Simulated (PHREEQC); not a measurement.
PHREEQC input (ion-association model, wateq4f.dat):

```
SOLUTION_SPECIES
  PO4-3 + 3H+ = H3PO4  # constants of phreeqc.dat
    -log_k 21.721
    -delta_h -10.1 kJ
SOLUTION 1
  temp 10
  units mol/kgw
  pH 7 charge
  Na 0.017
  C(4) 5.1e-06
  P 0.16
  K 0.48
END
```

Output:

```
Initial solution 1.

-----------------------------Solution composition------------------------------

	Elements           Molality       Moles

	C(4)              5.100e-06   5.100e-06
	K                 4.800e-01   4.800e-01
	Na                1.700e-02   1.700e-02
	P                 1.600e-01   1.600e-01

----------------------------Description of solution----------------------------

                                       pH  =  12.752      Charge balance
                                       pe  =   4.000
                        Activity of water  =   0.988
                 Ionic strength (mol/kgw)  =   9.526e-01
                       Mass of water (kg)  =   1.000e+00
                 Total alkalinity (eq/kg)  =   3.370e-01
                       Total CO2 (mol/kg)  =   5.100e-06
                       Temperature (°C)  =  10.00
                  Electrical balance (eq)  =  -2.654e-12
 Percent error, 100*(Cat-|An|)/(Cat+|An|)  =  -0.00
                               Iterations  =  13
                                  Total H  = 1.110509e+02
                                  Total O  = 5.617397e+01

----------------------------Distribution of species----------------------------

                                               Log       Log       Log    mole V
   Species          Molality    Activity  Molality  Activity     Gamma  cm³/mol

   OH-             2.774e-02   1.634e-02    -1.557    -1.787    -0.230     (0)
   H+              2.364e-13   1.769e-13   -12.626   -12.752    -0.126      0.00
   H2O             5.551e+01   9.884e-01     1.744    -0.005     0.000     18.02
C(4)          5.100e-06
   CO3-2           4.945e-06   9.534e-07    -5.306    -6.021    -0.715     (0)
   NaCO3-          1.474e-07   9.771e-08    -6.831    -7.010    -0.179     (0)
   HCO3-           7.829e-09   5.188e-09    -8.106    -8.285    -0.179     (0)
   NaHCO3          2.860e-11   3.561e-11   -10.544   -10.448     0.095     (0)
   CO2             2.168e-15   2.699e-15   -14.664   -14.569     0.095     (0)
H(0)          4.167e-37
   H2              2.083e-37   2.594e-37   -36.681   -36.586     0.095     (0)
K             4.800e-01
   K+              4.786e-01   2.913e-01    -0.320    -0.536    -0.216     (0)
   KHPO4-          1.414e-03   9.371e-04    -2.850    -3.028    -0.179     (0)
Na            1.700e-02
   Na+             1.694e-02   1.221e-02    -1.771    -1.913    -0.142     (0)
   NaHPO4-         5.925e-05   3.926e-05    -4.227    -4.406    -0.179     (0)
   NaCO3-          1.474e-07   9.771e-08    -6.831    -7.010    -0.179     (0)
   NaHCO3          2.860e-11   3.561e-11   -10.544   -10.448     0.095     (0)
O(0)          7.768e-25
   O2              3.884e-25   4.837e-25   -24.411   -24.315     0.095     (0)
P             1.600e-01
   PO4-3           1.493e-01   3.065e-03    -0.826    -2.514    -1.687     (0)
   HPO4-2          9.276e-03   1.650e-03    -2.033    -2.783    -0.750     (0)
   KHPO4-          1.414e-03   9.371e-04    -2.850    -3.028    -0.179     (0)
   NaHPO4-         5.925e-05   3.926e-05    -4.227    -4.406    -0.179     (0)
   H2PO4-          7.751e-09   5.136e-09    -8.111    -8.289    -0.179     (0)
   H3PO4           8.902e-20   1.109e-19   -19.051   -18.955     0.095     (0)

------------------------------Saturation indices-------------------------------

  Phase               SI** log IAP   log K(283 K,   1 atm)

  CO2(g)          -13.30    -14.57   -1.27  CO2
  H2(g)           -33.50    -36.59   -3.08  H2
  H2O(g)           -1.92     -0.01    1.92  H2O
  Nahcolite        -9.51    -10.20   -0.69  NaHCO3
  Natron           -7.98     -9.90   -1.92  Na2CO3:10H2O
  O2(g)           -21.55    -24.32   -2.77  O2
  Thermonatrite   -10.09     -9.85    0.23  Na2CO3:H2O
  Trona           -19.96    -20.06   -0.10  NaHCO3:Na2CO3:2H2O

**For a gas, SI = log10(fugacity). Fugacity = pressure * phi / 1 atm.
  For ideal gases, phi = 1.
```

This is a speciation only: nothing precipitates in the calculation. Caution: at this ionic strength the ion-association model is outside its range; a Pitzer model would be the better tool where its parameters exist. H3PO4, which wateq4f.dat lacks, is added to it with the constant of phreeqc.dat. Away from 25 °C the constants follow the database's enthalpies or fits; those with neither stay at their 25 °C values. Rows of some solids may be left out of the saturation table. The pe isn't typed and stays at its default of 4, so the indices of metals, sulfur and redox gases mean little. Solids whose constants lack an enthalpy keep their 25 °C log K in the table.
